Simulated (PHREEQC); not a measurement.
A made-up water analysis in mg/kgw, 25 °C, pH 7.42:

```csv
constituent,mg/kgw
Na,4050
K,5.31
Ca,158
Mg,87.2
Cl,6440
S(6) as SO4,849
Alkalinity as HCO3,11.7
Br,42.6
Sr,56.3
```

Cl is adjusted to close the charge balance.
Valence states are taken as typed.

Equilibrium calculation in PHREEQC: Pitzer model, pitzer.dat.

Precipitation was switched off in this run.

Problem. Order these C species by the share of C that they hold, largest first: HCO3-, CO3-2, CO2.

Solution. HCO3- (93 %), CO2 (6.1 %), CO3-2 (0.40 %)

The pH is 7.42 and the ionic strength 0.210 mol/kgw. Saturation is exceeded, for instance for Celestite; the values hold only as long as no solid forms. Complexes and solids missing from the database can't appear.
